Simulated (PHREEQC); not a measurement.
PHREEQC input (ion-association model, phreeqc.dat):

```
SOLUTION 1
  temp 20
  units mol/kgw
  pH 7 charge
  S(6) 0.02
  N(5) 0.08473
  Al 0.028
END
```

Output:

```
Initial solution 1.

-----------------------------Solution composition------------------------------

	Elements           Molality       Moles

	Al                2.800e-02   2.800e-02
	N(5)              8.473e-02   8.473e-02
	S(6)              2.000e-02   2.000e-02

----------------------------Description of solution----------------------------

                                       pH  =   1.528      Charge balance
                                       pe  =   4.000
    Specific Conductance (µS/cm,  20°C)  = 15495
                        Density (g/cm³)  =   1.00411
                               Volume (L)  =   1.00385
                        Activity of water  =   0.997
                 Ionic strength (mol/kgw)  =   1.485e-01
                       Mass of water (kg)  =   1.000e+00
                 Total alkalinity (eq/kg)  =  -4.073e-02
                       Temperature (°C)  =  20.00
                  Electrical balance (eq)  =   3.121e-13
 Percent error, 100*(Cat-|An|)/(Cat+|An|)  =   0.00
                               Iterations  =  11
                                  Total H  = 1.110532e+02
                                  Total O  = 5.584041e+01

----------------------------Distribution of species----------------------------

                                               Log       Log       Log    mole V
   Species          Molality    Activity  Molality  Activity     Gamma  cm³/mol

   H+              3.661e-02   2.968e-02    -1.436    -1.528    -0.091      0.00
   OH-             3.140e-13   2.301e-13   -12.503   -12.638    -0.135     -3.85
   H2O             5.551e+01   9.973e-01     1.744    -0.001     0.000     18.05
Al            2.800e-02
   Al+3            1.610e-02   2.432e-03    -1.793    -2.614    -0.821    -40.66
   AlSO4+          1.141e-02   8.574e-03    -1.943    -2.067    -0.124     (0)
   Al(SO4)2-       4.199e-04   3.154e-04    -3.377    -3.501    -0.124     (0)
   AlHSO4+2        6.430e-05   2.166e-05    -4.192    -4.664    -0.473     (0)
   AlOH+2          1.699e-06   5.843e-07    -5.770    -6.233    -0.463    -26.86
   Al(OH)2+        1.282e-10   9.816e-11    -9.892   -10.008    -0.116     (0)
   Al(OH)3         3.210e-16   3.322e-16   -15.493   -15.479     0.015     (0)
   Al(OH)4-        2.636e-20   1.980e-20   -19.579   -19.703    -0.124     (0)
H(0)          1.268e-14
   H2              6.339e-15   6.559e-15   -14.198   -14.183     0.015     28.61
N(5)          8.473e-02
   NO3-            8.473e-02   6.119e-02    -1.072    -1.213    -0.141     29.32
O(0)          0.000e+00
   O2              0.000e+00   0.000e+00   -65.672   -65.657     0.015     29.98
S(6)          2.000e-02
   AlSO4+          1.141e-02   8.574e-03    -1.943    -2.067    -0.124     (0)
   HSO4-           4.054e-03   3.088e-03    -2.392    -2.510    -0.118     40.22
   SO4-2           3.628e-03   1.191e-03    -2.440    -2.924    -0.484     15.07
   Al(SO4)2-       4.199e-04   3.154e-04    -3.377    -3.501    -0.124     (0)
   AlHSO4+2        6.430e-05   2.166e-05    -4.192    -4.664    -0.473     (0)

------------------------------Saturation indices-------------------------------

  Phase               SI** log IAP   log K(293 K,   1 atm)

  Al(OH)3(a)       -9.17      1.97   11.13  Al(OH)3
  Gibbsite         -6.43      1.97    8.40  Al(OH)3
  H2(g)           -11.10    -14.18   -3.09  H2
  H2O(g)           -1.63     -0.00    1.63  H2O
  O2(g)           -62.80    -65.66   -2.85  O2

**For a gas, SI = log10(fugacity). Fugacity = pressure * phi / 1 atm.
  For ideal gases, phi = 1.
```

This is a speciation only: nothing precipitates in the calculation. Species that the database lacks are ignored. Rows of some solids may be left out of the saturation table. The pe isn't typed and stays at its default of 4, so the indices of metals, sulfur and redox gases mean little. The printed conductance leaves out ions that have no diffusion coefficient in the database.
